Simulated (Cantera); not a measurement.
A perfectly stirred reactor is fed with CH4 : CO2 : H2 : N2 = 1 : 2.1 : 0.53 : 0.022 (molar parts), at 6.20 bar; it is held at 1850 K, and followed from long to short residence time.

Detailed kinetics in Cantera: GRI-Mech 3.0 (53 species, 325 reactions).

x: mole fraction; the columns are a selection and need not sum to one.

```tsv
τ (s)	x CH4	x CO2	x H2	x HO2	x CO	x CH3	x H
3.4	0.00230	0.0573	0.303	<1e-12	0.491	1.81e-5	0.000119
1.1	0.00482	0.0603	0.296	<1e-12	0.487	3.84e-5	0.000118
0.34	0.00917	0.0679	0.280	<1e-12	0.475	7.50e-5	0.000114
0.11	0.0154	0.0832	0.252	1.11e-12	0.451	0.000132	0.000108
0.035	0.0244	0.112	0.214	1.86e-12	0.408	0.000224	(withheld)
0.011	0.0386	0.159	0.178	3.15e-12	0.344	0.000374	(withheld)
0.0035	0.0648	0.237	0.162	4.44e-12	0.260	0.000614	7.76e-5
0.0011	0.114	0.353	0.172	4.76e-12	0.156	0.000961	7.35e-5
0.00035	0.178	0.469	0.179	4.01e-12	0.0676	0.00134	6.91e-5
0.00011	0.230	0.537	0.166	2.95e-12	0.0220	0.00162	(withheld)
```

Q: What belongs in the gaps?

A: 
- 0.035, x H: 9.84e-5
- 0.011, x H: 8.69e-5
- 0.00011, x H: 6.08e-5
